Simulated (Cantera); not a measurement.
A Cantera script and what it prints.

```python
import numpy as np
import cantera as ct

gas_names = """
    C CN CO CO2 C2 CCN CNC C2N2 C2O C3 C3O2 C4 C4N2 C5 N NCO NO NO2 NO3 N2 N2O O O2 O3
""".split()
cond_names = """
    C(gr)
""".split()


# ... load() reads the species with a 1 bar reference pressure and builds the phases ...
atoms = {
    'C': {'C': 1},
    'CO2': {'C': 1, 'O': 2},
    'N2': {'N': 2},
}
top_T = {'C(gr)': 4500}  # K; cautious upper limits of use, not melting points


# ... equilibrate(T, P, feed) seeds the gas with the atoms and calls Mixture.equilibrate('TP', solver="vcs", rtol=1e-11, max_steps=5000) ...
results = []
feed = {'C': 1, 'CO2': 0.25, 'N2': 0.26}  # mol
P = 10  # Pa
for T in [500, 700, 900, 1100, 1300, 1500, 1700, 1900, 2100]:
    mix = equilibrate(T, P, feed)
    results.append((T, P, feed, dict(zip(mix.species_names, mix.species_moles))))
    x = sorted(zip(gas.X, gas.species_names), reverse=True)
    print(f"T = {T:g} K  P = {P:g} Pa  gas = {mix.phase_moles(0):.4g} mol")
    print("   x: " + "  ".join(f"{s} {v:.3e}" for v, s in x if v > 1e-05))
    print("   condensed (mol): " + ("  ".join(f"{mix.phase(i).name} {mix.phase_moles(i):.4g}"
          for i in range(1, mix.n_phases) if mix.phase_moles(i) > 1e-12) or "none"))
```

Result:

```
T = 500 K  P = 10 Pa  gas = 0.5107 mol
   x: N2 5.091e-01  CO2 4.881e-01  CO 2.835e-03
   condensed (mol): C(gr) 0.9993
T = 700 K  P = 10 Pa  gas = 0.6867 mol
   x: CO 5.146e-01  N2 3.786e-01  CO2 1.068e-01
   condensed (mol): C(gr) 0.8233
T = 900 K  P = 10 Pa  gas = 0.7598 mol
   x: CO 6.576e-01  N2 3.422e-01  CO2 2.414e-04
   condensed (mol): C(gr) 0.7502
T = 1100 K  P = 10 Pa  gas = 0.76 mol
   x: CO 6.579e-01  N2 3.421e-01
   condensed (mol): C(gr) 0.75
T = 1300 K  P = 10 Pa  gas = 0.76 mol
   x: CO 6.579e-01  N2 3.421e-01
   condensed (mol): C(gr) 0.75
T = 1500 K  P = 10 Pa  gas = 0.76 mol
   x: CO 6.579e-01  N2 3.421e-01
   condensed (mol): C(gr) 0.75
T = 1700 K  P = 10 Pa  gas = 0.76 mol
   x: CO 6.579e-01  N2 3.421e-01
   condensed (mol): C(gr) 0.75
T = 1900 K  P = 10 Pa  gas = 0.76 mol
   x: CO 6.579e-01  N2 3.421e-01
   condensed (mol): C(gr) 0.75
T = 2100 K  P = 10 Pa  gas = 0.76 mol
   x: CO 6.579e-01  N2 3.420e-01  CN 1.144e-04
   condensed (mol): C(gr) 0.7499
```

Cantera equilibrium calculation (NASA polynomials, part measured and part estimated; ideal gas, pure solids and liquids).
